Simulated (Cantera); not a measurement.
Charge: 1 mol Si, 6.4 mol HBr, at 10.0 Pa.

These are equilibrium values from Cantera (NASA tables, ideal gas, pure condensed phases), not measurements of a reactor. Candidate condensed phases: Br2, Si; 19 gas species. The tables' values for SiBr3, SiBr are old estimates; treat these amounts as uncertain. Equilibrium is a limit: real reactors are often held back by kinetics, nucleation or transport. All values below are at 1348 K.

Base state: HBr 0.601, H2 0.186, SiBr2 0.147, Br 0.0614, SiBr3 0.00285, SiBr4 0.00185, H 9.98e-5, Br2 2.54e-5 (mole fractions); condensed: gas only.

Task: What changes in the equilibrium state with this change: pressure from 10.0 Pa to 97000 Pa?

Result: 
```csv
species,before,after
HBr,0.601,0.460
H2,0.186,0.356
SiBr4,0.00185,0.170
SiBr2,0.147,0.00455
Br,0.0614,0.000344
SiBr,1.44e-5,8.15e-9
SiH2Br2,1.03e-7,5.94e-5
SiHBr3,2.00e-5,0.00459
H,9.98e-5,1.40e-6
```
The tables' values for SiBr3 are old estimates; treat these amounts as uncertain.
